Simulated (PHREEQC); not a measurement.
PHREEQC input (ion-association model, wateq4f.dat):

```
SOLUTION 1
  temp 25
  units mol/kgw
  pH 7 charge
  S(6) 0.084
  Cu(2) 0.08411
  Cl 0.00082
  F 5.9e-05
  Na 0.000659
END
```

Output (species under 1e-12 mol/kgw left out):

```
Initial solution 1.

-----------------------------Solution composition------------------------------

	Elements           Molality       Moles

	Cl                8.200e-04   8.200e-04
	Cu(2)             8.411e-02   8.411e-02
	F                 5.900e-05   5.900e-05
	Na                6.590e-04   6.590e-04
	S(6)              8.400e-02   8.400e-02

----------------------------Description of solution----------------------------

                                       pH  =   4.552      Charge balance
                                       pe  =   4.000
                        Activity of water  =   0.998
                 Ionic strength (mol/kgw)  =   1.779e-01
                       Mass of water (kg)  =   1.000e+00
                 Total alkalinity (eq/kg)  =  -7.465e-14
                       Temperature (°C)  =  25.00
                  Electrical balance (eq)  =  -2.267e-12
 Percent error, 100*(Cat-|An|)/(Cat+|An|)  =  -0.00
                               Iterations  =  11
                                  Total H  = 1.110126e+02
                                  Total O  = 5.584230e+01

----------------------------Distribution of species----------------------------

                                               Log       Log       Log    mole V
   Species          Molality    Activity  Molality  Activity     Gamma  cm³/mol

   H+              3.499e-05   2.806e-05    -4.456    -4.552    -0.096      0.00
   OH-             4.968e-10   3.559e-10    -9.304    -9.449    -0.145     (0)
   H2O             5.551e+01   9.978e-01     1.744    -0.001     0.000     18.07
Cl            8.200e-04
   Cl-             7.884e-04   5.683e-04    -3.103    -3.245    -0.142     (0)
   CuCl+           3.158e-05   2.296e-05    -4.501    -4.639    -0.138     (0)
   CuCl2           6.725e-09   7.007e-09    -8.172    -8.154     0.018     (0)
Cu(2)         8.411e-02
   Cu+2            4.429e-02   1.501e-02    -1.354    -1.824    -0.470     (0)
   CuSO4           3.969e-02   4.135e-02    -1.401    -1.383     0.018     (0)
   Cu2(OH)2+2      3.908e-05   1.246e-05    -4.408    -4.904    -0.496     (0)
   CuCl+           3.158e-05   2.296e-05    -4.501    -4.639    -0.138     (0)
   CuF+            1.191e-05   8.953e-06    -4.924    -5.048    -0.124     (0)
   CuOH+           7.340e-06   5.337e-06    -5.134    -5.273    -0.138     (0)
   Cu(OH)2         3.805e-07   3.964e-07    -6.420    -6.402     0.018     (0)
   CuCl2           6.725e-09   7.007e-09    -8.172    -8.154     0.018     (0)
F             5.900e-05
   F-              4.575e-05   3.278e-05    -4.340    -4.484    -0.145     (0)
   CuF+            1.191e-05   8.953e-06    -4.924    -5.048    -0.124     (0)
   HF              1.324e-06   1.380e-06    -5.878    -5.860     0.018     (0)
   NaF             8.381e-09   8.731e-09    -8.077    -8.059     0.018     (0)
   HF2-            2.422e-10   1.735e-10    -9.616    -9.761    -0.145     (0)
   H2F2            4.760e-12   4.959e-12   -11.322   -11.305     0.018     (0)
Na            6.590e-04
   Na+             6.174e-04   4.629e-04    -3.209    -3.334    -0.125     (0)
   NaSO4-          4.156e-05   3.131e-05    -4.381    -4.504    -0.123     (0)
   NaF             8.381e-09   8.731e-09    -8.077    -8.059     0.018     (0)
S(6)          8.400e-02
   SO4-2           4.421e-02   1.349e-02    -1.354    -1.870    -0.515     (0)
   CuSO4           3.969e-02   4.135e-02    -1.401    -1.383     0.018     (0)
   HSO4-           4.995e-05   3.682e-05    -4.301    -4.434    -0.133     (0)
   NaSO4-          4.156e-05   3.131e-05    -4.381    -4.504    -0.123     (0)

------------------------------Saturation indices-------------------------------

  Phase               SI** log IAP   log K(298 K,   1 atm)

  Antlerite         2.57     10.86    8.29  Cu3(OH)4SO4
  Atacamite        -0.58      6.76    7.34  Cu2(OH)3Cl
  Brochantite       2.80     18.14   15.34  Cu4(OH)6SO4
  Chalcanthite     -1.06     -3.70   -2.64  CuSO4:5H2O
  Cu(OH)2          -1.36      7.28    8.64  Cu(OH)2
  CuF2            -10.17    -10.79   -0.62  CuF2
  CuF2:2H2O        -6.24    -10.79   -4.55  CuF2:2H2O
  CuOCuSO4         -7.94      3.59   11.53  CuO:CuSO4
  CuSO4            -6.70     -3.69    3.01  CuSO4
  H2(g)           -17.10    -20.25   -3.15  H2
  H2O(g)           -1.51     -0.00    1.51  H2O
  Halite           -8.16     -6.58    1.58  NaCl
  Langite           1.35     18.14   16.79  Cu4(OH)6SO4:H2O
  Melanothallite  -12.04     -8.31    3.73  CuCl2
  Mirabilite       -7.43     -8.55   -1.11  Na2SO4:10H2O
  O2(g)           -48.98    -51.87   -2.89  O2
  Tenorite         -0.34      7.28    7.62  CuO
  Thenardite       -8.36     -8.54   -0.18  Na2SO4

**For a gas, SI = log10(fugacity). Fugacity = pressure * phi / 1 atm.
  For ideal gases, phi = 1.
```

This is a speciation only: nothing precipitates in the calculation. Saturation is exceeded, for instance for Antlerite, Brochantite; the values hold only as long as no solid forms. Rows of some solids may be left out of the saturation table. The pe isn't typed and stays at its default of 4, so the indices of metals, sulfur and redox gases mean little.
